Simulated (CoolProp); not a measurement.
CHF3 (R23) at 311.48 K and 0.906 MPa flows at 0.51 m/s in a round tube of 10 mm bore and 45 µm roughness, fully developed (64/Re and Nu = 3.66 if laminar; Colebrook and Gnielinski if turbulent). Each further row changes one setting.

Values from CoolProp's reference Helmholtz-energy equation of state, Penoncello 2003.

```
case               Reynolds number  Darcy friction factor  pressure drop (Pa/m)  heat-transfer coefficient (W/(m² K))  mass flow (kg/h)
-----------------  ---------------  ---------------------  --------------------  ------------------------------------  ----------------
as stated                      [?]                    [?]                   [?]                                  50.8               [?]
velocity 1.02 m/s            17000                    [?]                  46.7                                   [?]               [?]
diameter 20 mm               17000                 0.0310                  5.26                                  43.7               [?]
```

### Question
What belongs in the gaps?

### Answer

- as stated, Reynolds number: 8520
- as stated, Darcy friction factor: 0.0380
- as stated, pressure drop (Pa/m): 12.9
- as stated, mass flow (kg/h): 3.76
- velocity 1.02 m/s, Darcy friction factor: 0.0344
- velocity 1.02 m/s, heat-transfer coefficient (W/(m² K)): 97.5
- velocity 1.02 m/s, mass flow (kg/h): 7.53
- diameter 20 mm, mass flow (kg/h): 15.1

Viscosity comes from a separate model (Shan 2000). Thermal conductivity comes from a separate model (Shan 2000).
